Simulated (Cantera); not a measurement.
Input (Python, Cantera):

```python
import numpy as np
import cantera as ct

gas = ct.Solution("gri30.yaml")
gas.TPX = 650, 30000, {'CH4': 1, 'O2': 2.63, 'N2': 9.89, 'H2O': 0.09}
flame = ct.FreeFlame(gas, width=0.093)
flame.set_refine_criteria(ratio=3, slope=0.08, curve=0.16)
flame.transport_model = "mixture-averaged"
flame.solve(loglevel=0, auto=True)
z, T = flame.grid, flame.T
thick = (T[-1] - T[0]) / np.gradient(T, z).max()
show = ['CH4', 'O2', 'NO2', 'CH2O', 'H2O2', 'NO']
print(f"laminar burning velocity  {flame.velocity[0] * 100:.3f} cm/s")
print(f"burnt temperature         {T[-1]:.1f} K")
print(f"thermal thickness         {thick * 1e3:.4f} mm")
print(f"grid points               {len(z)}")
z0 = z[flame.heat_release_rate.argmax()]
print(f"{'z/mm':>9s}{'T/K':>9s}{'u/(m/s)':>9s}" + "".join(f"{s:>11s}" for s in show))
rows = []
for k in (-3, -2, -1.5, -1, -0.5, -0.25, 0, 0.25, 0.5, 1, 2, 4, 8):
    zz = z0 + k * thick
    rows.append([k * thick, np.interp(zz, z, T), np.interp(zz, z, flame.velocity),
                 *(np.interp(zz, z, flame.X[gas.species_index(s)]) for s in show)])
    print(f"{rows[-1][0] * 1e3:9.3f}{rows[-1][1]:9.1f}{rows[-1][2]:9.3f}" + "".join(f"{x:11.3e}" for x in rows[-1][3:]))
```

Result:

```
laminar burning velocity  163.307 cm/s
burnt temperature         2160.7 K
thermal thickness         1.0135 mm
grid points               137
     z/mm      T/K  u/(m/s)        CH4         O2        NO2       CH2O       H2O2         NO
   -3.040    650.1    1.634  7.343e-02  1.931e-01  4.093e-12  1.343e-07  6.524e-09  3.291e-11
   -2.027    650.9    1.638  7.327e-02  1.929e-01  5.762e-11  1.984e-06  7.763e-08  4.171e-10
   -1.520    654.3    1.649  7.292e-02  1.924e-01  2.851e-10  1.012e-05  3.393e-07  2.146e-09
   -1.013    682.9    1.727  7.084e-02  1.900e-01  1.512e-09  7.029e-05  1.590e-06  2.182e-08
   -0.507    926.1    2.367  5.513e-02  1.707e-01  1.922e-09  4.425e-04  3.979e-06  2.841e-07
   -0.253   1250.3    3.226  3.284e-02  1.395e-01  2.227e-09  8.691e-04  4.510e-06  8.196e-07
    0.000   1592.4    4.142  9.414e-03  9.870e-02  1.711e-09  7.405e-04  1.127e-06  1.953e-06
    0.253   1742.7    4.542  1.007e-03  7.264e-02  5.432e-10  1.527e-04  2.766e-07  3.444e-06
    0.507   1780.1    4.630  5.800e-05  6.266e-02  4.064e-10  1.042e-05  2.108e-07  4.564e-06
    1.013   1816.7    4.703  2.326e-07  5.688e-02  4.975e-10  4.480e-08  1.900e-07  6.090e-06
    2.027   1865.7    4.806  3.128e-11  5.382e-02  7.013e-10  1.733e-11  1.556e-07  8.616e-06
    4.054   1929.0    4.948  6.818e-16  5.199e-02  1.182e-09  7.578e-12  1.169e-07  1.313e-05
    8.108   2002.1    5.110  1.041e-18  5.028e-02  2.392e-09  4.892e-12  8.342e-08  2.140e-05
```

Detailed kinetics in Cantera: GRI-Mech 3.0 (53 species, 325 reactions). Burning velocities carry a grid error of a few per cent, more on coarse grids.
